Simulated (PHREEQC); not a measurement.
Acid rinse or clean

Solution (46 °C): 8.6 mmol/kgw H2SO4, 0.065 mmol/kgw AlCl3 and 54 mmol/kgw MgCl2. Closed to the air; pH follows from the charge balance.

All values are PHREEQC results (ion-association model, wateq4f.dat), not measurements.

Each row changes one thing in this solution. This is a speciation only: nothing precipitates in the calculation.

| case | pH | ionic strength (mol/kgw) | Mg+2 (mol/kgw) | SI of Brucite (Mg(OH)2) |
|---|---|---|---|---|
| as made | 1.91 | 0.167 | 0.0496 | -13.48 |
| 0.0012 mol/kgw NaCl added | 1.91 | 0.168 | 0.0496 | -13.48 |
| temperature from 46 to 35 °C | 1.91 | 0.168 | 0.0498 | [?] |
| H2SO4 left out | 4.51 | 0.162 | 0.0540 | -8.24 |
| temperature from 46 to 10 °C | [?] | 0.172 | [?] | -15.84 |
| AlCl3 replaced by CdCl2 at the same molality | 1.91 | 0.166 | 0.0496 | -13.48 |
| H2SO4 from 0.0086 to 0.0172 mol/kgw | 1.64 | 0.173 | [?] | -14.04 |

**Question.** Fill in the missing entries.

**Answer.** 
- temperature from 46 to 35 °C, SI of Brucite (Mg(OH)2): -14.14
- temperature from 46 to 10 °C, pH: 1.90
- temperature from 46 to 10 °C, Mg+2 (mol/kgw): 0.0507
- H2SO4 from 0.0086 to 0.0172 mol/kgw, Mg+2 (mol/kgw): 0.0468

Some of these states are supersaturated (in Boehmite (slow to form), Gibbsite (slow to form), for instance). Away from 25 °C the constants follow the database's enthalpies or fits; those with neither stay at their 25 °C values.
